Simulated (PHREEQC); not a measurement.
Part of a PHREEQC output (ion-association model, wateq4f.dat) (species under 1e-09 mol/kgw left out):

```
Initial solution 1.

-----------------------------Solution composition------------------------------

	Elements           Molality       Moles

	Ca                6.537e-03   6.537e-03
	Cl                4.071e-02   4.071e-02  Charge balance
	Cu(2)             1.368e-04   1.368e-04
	K                 2.736e-02   2.736e-02
	Mg                7.692e-03   7.692e-03
	Na                7.090e-02   7.090e-02
	Pb                4.194e-04   4.194e-04
	S(6)              4.424e-02   4.424e-02
	Zn                4.314e-04   4.314e-04

----------------------------Description of solution----------------------------

                                       pH  =   3.720
                                       pe  =  10.500
                        Activity of water  =   0.997
                 Ionic strength (mol/kgw)  =   1.505e-01
                       Mass of water (kg)  =   1.000e+00
                 Total alkalinity (eq/kg)  =  -4.954e-04
                       Temperature (°C)  =  25.00
                  Electrical balance (eq)  =   5.688e-13
 Percent error, 100*(Cat-|An|)/(Cat+|An|)  =   0.00
                               Iterations  =   9
                                  Total H  = 1.110129e+02
                                  Total O  = 5.568318e+01

----------------------------Distribution of species----------------------------

                                               Log       Log       Log    mole V
   Species          Molality    Activity  Molality  Activity     Gamma  cm³/mol

   H+              2.356e-04   1.905e-04    -3.628    -3.720    -0.092      0.00
   H2O             5.551e+01   9.968e-01     1.744    -0.001     0.000     18.07
Ca            6.537e-03
   Ca+2            3.859e-03   1.342e-03    -2.414    -2.872    -0.459     (0)
   CaSO4           2.674e-03   2.768e-03    -2.573    -2.558     0.015     (0)
   CaHSO4+         4.069e-06   3.090e-06    -5.390    -5.510    -0.120     (0)
Cl            4.071e-02
   Cl-             4.064e-02   2.981e-02    -1.391    -1.526    -0.135     (0)
   PbCl+           5.859e-05   4.449e-05    -4.232    -4.352    -0.120     (0)
   ZnCl+           7.970e-06   5.894e-06    -5.099    -5.230    -0.131     (0)
   CuCl+           2.993e-06   2.214e-06    -5.524    -5.655    -0.131     (0)
   PbCl2           2.030e-06   2.102e-06    -5.692    -5.677     0.015     (0)
   ZnCl2           1.777e-07   1.840e-07    -6.750    -6.735     0.015     (0)
   PbCl3-          6.554e-08   4.977e-08    -7.184    -7.303    -0.120     (0)
   CuCl2           3.423e-08   3.543e-08    -7.466    -7.451     0.015     (0)
   ZnCl3-          8.321e-09   6.154e-09    -8.080    -8.211    -0.131     (0)
   PbCl4-2         2.135e-09   7.101e-10    -8.671    -9.149    -0.478     (0)
Cu(2)         1.368e-04
   Cu+2            7.749e-05   2.759e-05    -4.111    -4.559    -0.448     (0)
   CuSO4           5.624e-05   5.822e-05    -4.250    -4.235     0.015     (0)
   CuCl+           2.993e-06   2.214e-06    -5.524    -5.655    -0.131     (0)
   CuCl2           3.423e-08   3.543e-08    -7.466    -7.451     0.015     (0)
   CuOH+           1.952e-09   1.443e-09    -8.710    -8.841    -0.131     (0)
K             2.736e-02
   K+              2.558e-02   1.876e-02    -1.592    -1.727    -0.135     (0)
   KSO4-           1.785e-03   1.363e-03    -2.748    -2.866    -0.117     (0)
Mg            7.692e-03
   Mg+2            4.137e-03   1.519e-03    -2.383    -2.818    -0.435     (0)
   MgSO4           3.555e-03   3.680e-03    -2.449    -2.434     0.015     (0)
Na            7.090e-02
   Na+             6.743e-02   5.118e-02    -1.171    -1.291    -0.120     (0)
   NaSO4-          3.472e-03   2.651e-03    -2.459    -2.577    -0.117     (0)
Pb            4.194e-04
   PbSO4           2.105e-04   2.179e-04    -3.677    -3.662     0.015     (0)
   Pb+2            1.127e-04   3.749e-05    -3.948    -4.426    -0.478     (0)
   PbCl+           5.859e-05   4.449e-05    -4.232    -4.352    -0.120     (0)
   Pb(SO4)2-2      3.554e-05   1.182e-05    -4.449    -4.927    -0.478     (0)
   PbCl2           2.030e-06   2.102e-06    -5.692    -5.677     0.015     (0)
   PbCl3-          6.554e-08   4.977e-08    -7.184    -7.303    -0.120     (0)
   PbOH+           5.036e-09   3.824e-09    -8.298    -8.417    -0.120     (0)
   PbCl4-2         2.135e-09   7.101e-10    -8.671    -9.149    -0.478     (0)
S(6)          4.424e-02
   SO4-2           3.190e-02   1.034e-02    -1.496    -1.986    -0.489     (0)
   MgSO4           3.555e-03   3.680e-03    -2.449    -2.434     0.015     (0)
   NaSO4-          3.472e-03   2.651e-03    -2.459    -2.577    -0.117     (0)
   CaSO4           2.674e-03   2.768e-03    -2.573    -2.558     0.015     (0)
   KSO4-           1.785e-03   1.363e-03    -2.748    -2.866    -0.117     (0)
   HSO4-           2.558e-04   1.915e-04    -3.592    -3.718    -0.126     (0)
   PbSO4           2.105e-04   2.179e-04    -3.677    -3.662     0.015     (0)
   ZnSO4           1.719e-04   1.780e-04    -3.765    -3.750     0.015     (0)
   CuSO4           5.624e-05   5.822e-05    -4.250    -4.235     0.015     (0)
   Zn(SO4)2-2      4.496e-05   1.495e-05    -4.347    -4.825    -0.478     (0)
   Pb(SO4)2-2      3.554e-05   1.182e-05    -4.449    -4.927    -0.478     (0)
   CaHSO4+         4.069e-06   3.090e-06    -5.390    -5.510    -0.120     (0)
Zn            4.314e-04
   Zn+2            2.063e-04   7.347e-05    -3.685    -4.134    -0.448     (0)
   ZnSO4           1.719e-04   1.780e-04    -3.765    -3.750     0.015     (0)
   Zn(SO4)2-2      4.496e-05   1.495e-05    -4.347    -4.825    -0.478     (0)
   ZnCl+           7.970e-06   5.894e-06    -5.099    -5.230    -0.131     (0)
   ZnCl2           1.777e-07   1.840e-07    -6.750    -6.735     0.015     (0)
   ZnCl3-          8.321e-09   6.154e-09    -8.080    -8.211    -0.131     (0)

------------------------------Saturation indices-------------------------------

  Phase               SI** log IAP   log K(298 K,   1 atm)

  Anglesite         1.38     -6.41   -7.79  PbSO4
  Antlerite        -9.08     -0.79    8.29  Cu3(OH)4SO4
  Atacamite        -6.83      0.51    7.34  Cu2(OH)3Cl
  Bianchite        -4.36     -6.13   -1.76  ZnSO4:6H2O
  Brochantite     -13.25      2.09   15.34  Cu4(OH)6SO4
  Brucite         -12.22      4.62   16.84  Mg(OH)2
  Chalcanthite     -3.91     -6.55   -2.64  CuSO4:5H2O
  Cotunnite        -2.71     -7.48   -4.77  PbCl2
  Cu(OH)2          -5.76      2.88    8.64  Cu(OH)2
  CuOCuSO4        -15.20     -3.67   11.53  CuO:CuSO4
  CuSO4            -9.55     -6.54    3.01  CuSO4
  Epsomite         -2.67     -4.81   -2.14  MgSO4:7H2O
  Goslarite        -4.17     -6.13   -1.96  ZnSO4:7H2O
  Gypsum           -0.28     -4.86   -4.58  CaSO4:2H2O
  H2(g)           -28.44    -31.59   -3.15  H2
  H2O(g)           -1.51     -0.00    1.51  H2O
  Halite           -4.40     -2.82    1.58  NaCl
  Langite         -14.70      2.09   16.79  Cu4(OH)6SO4:H2O
  Larnakite        -3.12     -3.40   -0.28  PbO:PbSO4
  Litharge         -9.71      3.01   12.72  PbO
  Massicot         -9.90      3.01   12.91  PbO
  Melanothallite  -11.34     -7.61    3.73  CuCl2
  Minium          -36.21     37.48   73.69  Pb3O4
  Mirabilite       -3.47     -4.58   -1.11  Na2SO4:10H2O
  O2(g)           -26.31    -29.20   -2.89  O2
  Pb(OH)2          -5.14      3.01    8.15  Pb(OH)2
  Pb2O(OH)2       -20.18      6.02   26.20  PbO:Pb(OH)2
  Pb2O3           -26.58     34.46   61.04  Pb2O3
  Pb3O2SO4        -10.79     -0.39   10.40  PbSO4:2PbO
  Pb4(OH)6SO4     -18.48      2.62   21.10  Pb4(OH)6SO4
  Pb4O3SO4        -19.47      2.63   22.10  PbSO4:3PbO
  PbMetal         -29.70    -25.43    4.27  Pb
  PbO:0.3H2O       -9.97      3.01   12.98  PbO:0.33H2O
  Plattnerite     -17.85     31.45   49.30  PbO2
  Portlandite     -18.23      4.57   22.80  Ca(OH)2
  Tenorite         -4.74      2.88    7.62  CuO
  Thenardite       -4.39     -4.57   -0.18  Na2SO4
  Zincite(c)       -7.84      3.30   11.14  ZnO
  Zincosite        -9.13     -6.12    3.01  ZnSO4
  Zn(OH)2-a        -9.15      3.30   12.45  Zn(OH)2
  Zn(OH)2-b        -8.45      3.30   11.75  Zn(OH)2
  Zn(OH)2-c        -8.90      3.30   12.20  Zn(OH)2
  Zn(OH)2-e        -8.20      3.30   11.50  Zn(OH)2
  Zn(OH)2-g        -8.41      3.30   11.71  Zn(OH)2
  Zn2(OH)2SO4     -10.32     -2.82    7.50  Zn2(OH)2SO4
  Zn2(OH)3Cl      -13.84      1.36   15.20  Zn2(OH)3Cl
  Zn3O(SO4)2      -27.95     -8.93   19.02  ZnO:2ZnSO4
  Zn4(OH)6SO4     -24.61      3.79   28.40  Zn4(OH)6SO4
  Zn5(OH)8Cl2     -32.47      6.03   38.50  Zn5(OH)8Cl2
  ZnCl2           -14.22     -7.19    7.03  ZnCl2
  ZnMetal         -50.89    -25.13   25.76  Zn
  ZnO(a)           -8.01      3.30   11.31  ZnO
  ZnSO4:H2O        -5.55     -6.12   -0.57  ZnSO4:H2O

**For a gas, SI = log10(fugacity). Fugacity = pressure * phi / 1 atm.
  For ideal gases, phi = 1.
```

Problem. What share of the Pb does its main species hold, and what mean charge does dissolved Pb carry?

Solution. PbSO4 holds 50 % of the Pb; over all its species the charge per Pb is 0.51.

This is a speciation only: nothing precipitates in the calculation. Saturation is exceeded, for instance for Anglesite; the values hold only as long as no solid forms. Species that the database lacks are ignored. Rows of some solids may be left out of the saturation table.
